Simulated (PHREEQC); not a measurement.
Make-up at 67 °C: 0.072 mol/kgw KHCO3 and 0.099 mol/kgw Na2SO4. Closed to the air; pH follows from the charge balance.

Equilibrium calculation in PHREEQC: ion-association model, wateq4f.dat.

Each row changes one thing in this solution. No solid was allowed to form.

```json
[
 {"case": "as made", "pH": "7.50", "ionic strength (mol/kgw)": "0.306", "Na+ (mol/kgw)": "0.175", "HCO3- (mol/kgw)": "0.0638", "NaHCO3 (mol/kgw)": "0.00290", "CO2 (mol/kgw)": "0.00265", "SI of Nahcolite (NaHCO3)": "-2.05", "SI of Natron (Na2CO3:10H2O)": "-5.94"},
 {"case": "KHCO3 replaced by Cs2CO3 at the same molality", "pH": "10.26", "ionic strength (mol/kgw)": "0.374", "Na+ (mol/kgw)": "0.130", "HCO3- (mol/kgw)": "0.00367", "NaHCO3 (mol/kgw)": "0.000118", "CO2 (mol/kgw)": "2.58e-7", "SI of Nahcolite (NaHCO3)": "-3.43", "SI of Natron (Na2CO3:10H2O)": "-4.70"},
 {"case": "Na2SO4 from 0.099 to 0.109 mol/kgw", "pH": "7.48", "ionic strength (mol/kgw)": "0.329", "Na+ (mol/kgw)": "0.192", "HCO3- (mol/kgw)": "0.0635", "NaHCO3 (mol/kgw)": "0.00311", "CO2 (mol/kgw)": "0.00272", "SI of Nahcolite (NaHCO3)": "-2.01", "SI of Natron (Na2CO3:10H2O)": "-5.89"},
 {"case": "KHCO3 from 0.072 to 0.108 mol/kgw", "pH": "7.50", "ionic strength (mol/kgw)": "0.333", "Na+ (mol/kgw)": "0.174", "HCO3- (mol/kgw)": "(withheld)", "NaHCO3 (mol/kgw)": "0.00425", "CO2 (mol/kgw)": "0.00394", "SI of Nahcolite (NaHCO3)": "-1.88", "SI of Natron (Na2CO3:10H2O)": "-5.78"},
 {"case": "diluted 5-fold with water", "pH": "7.79", "ionic strength (mol/kgw)": "0.0680", "Na+ (mol/kgw)": "0.0376", "HCO3- (mol/kgw)": "0.0135", "NaHCO3 (mol/kgw)": "0.000178", "CO2 (mol/kgw)": "0.000348", "SI of Nahcolite (NaHCO3)": "(withheld)", "SI of Natron (Na2CO3:10H2O)": "-7.48"},
 {"case": "temperature from 67 to 60 °C", "pH": "7.55", "ionic strength (mol/kgw)": "0.308", "Na+ (mol/kgw)": "0.176", "HCO3- (mol/kgw)": "0.0644", "NaHCO3 (mol/kgw)": "(withheld)", "CO2 (mol/kgw)": "0.00233", "SI of Nahcolite (NaHCO3)": "-1.99", "SI of Natron (Na2CO3:10H2O)": "-5.68"},
 {"case": "Na2SO4 replaced by NaAsO2 at the same molality", "pH": "8.88", "ionic strength (mol/kgw)": "(withheld)", "Na+ (mol/kgw)": "(withheld)", "HCO3- (mol/kgw)": "0.0461", "NaHCO3 (mol/kgw)": "0.00110", "CO2 (mol/kgw)": "8.70e-5", "SI of Nahcolite (NaHCO3)": "-2.48", "SI of Natron (Na2CO3:10H2O)": "-5.31"}
]
```

Question: What belongs in the gaps?

Answer: 
- KHCO3 from 0.072 to 0.108 mol/kgw, HCO3- (mol/kgw): 0.0959
- diluted 5-fold with water, SI of Nahcolite (NaHCO3): -3.28
- temperature from 67 to 60 °C, NaHCO3 (mol/kgw): 0.00296
- Na2SO4 replaced by NaAsO2 at the same molality, ionic strength (mol/kgw): 0.158
- Na2SO4 replaced by NaAsO2 at the same molality, Na+ (mol/kgw): 0.0796

At this temperature some constants are extrapolated from 25 °C, and those without enthalpy data are left unchanged.
